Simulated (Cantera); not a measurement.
Mixture: 2.93 % C2H4, 20.4 % O2, 76.7 % N2, at 10.0 bar, adiabatic and at constant volume. Ignition delay is the time to a rise of 400 K.

Detailed kinetics in Cantera: GRI-Mech 3.0 (53 species, 325 reactions). GRI-Mech 3.0 was tuned for natural gas; its chemistry of ethylene as a main component is partial and can be far from experiment.

**Question.** Predict: delay at 1200 K; delay at 1300 K; delay at 1400 K; delay at 1500 K; delay at 1600 K; delay at 1700 K; delay at 1800 K; apparent activation energy between 1600 and 1800 K.

**Answer.** 
```json
{
 "delay at 1200 K": "0.967 ms",
 "delay at 1300 K": "0.105 ms",
 "delay at 1400 K": "18.2 µs",
 "delay at 1500 K": "7.21 µs",
 "delay at 1600 K": "4.06 µs",
 "delay at 1700 K": "2.65 µs",
 "delay at 1800 K": "1.88 µs",
 "apparent activation energy between 1600 and 1800 K": "92 kJ/mol"
}
```
